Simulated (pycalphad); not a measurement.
All values are pycalphad results on the COST 507 light-alloy database (1999) (1 atm), not direct measurements. The database dates from 1999; later assessments differ in places, in temperatures and in the compounds included.

Task: Which phases does Mn-79 at.% Ti hold at 830 K, with what compositions and amounts?

Result: ALPHA_TIMN with 50.0 at.% Ti and bcc with 82.6 at.% Ti. The lever rule gives (79 − 50.0)/(82.6 − 50.0) = 0.89 of bcc and 0.11 of ALPHA_TIMN.

Task: Which phases does Mn-15 at.% Ti hold at 1270 K, with what compositions and amounts?

Result: α-Mn with 11.4 at.% Ti and MN4TI with 18.5 at.% Ti. The lever rule gives (15 − 11.4)/(18.5 − 11.4) = 0.51 of MN4TI and 0.49 of α-Mn.

Task: Which phases does Mn-45 at.% Ti hold at 1352 K, with what compositions and amounts?

Result: LAVES_C14 with 38.9 at.% Ti and BETA_TIMN with 48.5 at.% Ti. The lever rule gives (45 − 38.9)/(48.5 − 38.9) = 0.64 of BETA_TIMN and 0.36 of LAVES_C14.

Task: Which phases does Mn-62 at.% Ti hold at 995 K, with what compositions and amounts?

Result: ALPHA_TIMN with 50.0 at.% Ti and bcc with 79.4 at.% Ti. The lever rule gives (62 − 50.0)/(79.4 − 50.0) = 0.41 of bcc and 0.59 of ALPHA_TIMN.

Database names, with the compositions (at.%) that they take in these runs: LAVES_C14: Mn 60-71 Ti 29-40; MN4TI: Mn 82 Ti 18; BETA_TIMN: Mn 52 Ti 48; ALPHA_TIMN: Mn 50 Ti 50.
